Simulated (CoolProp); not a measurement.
n-dodecane at 452.64 K and 0.031 MPa is throttled through a valve to 0.0135 MPa with no heat exchange. Each further row changes one setting.

Values from CoolProp's reference Helmholtz-energy equation of state, Lemmon 2004. It is a short technical equation, of lower accuracy than the large ones.

| case | temperature change (K) | final density (kg/m³) |
|---|---|---|
| as stated | -0.6 | 0.619 |
| outlet pressure 0.00405 MPa | -0.9 | 0.184 |
| outlet pressure 0.0175 MPa | -0.5 | 0.806 |
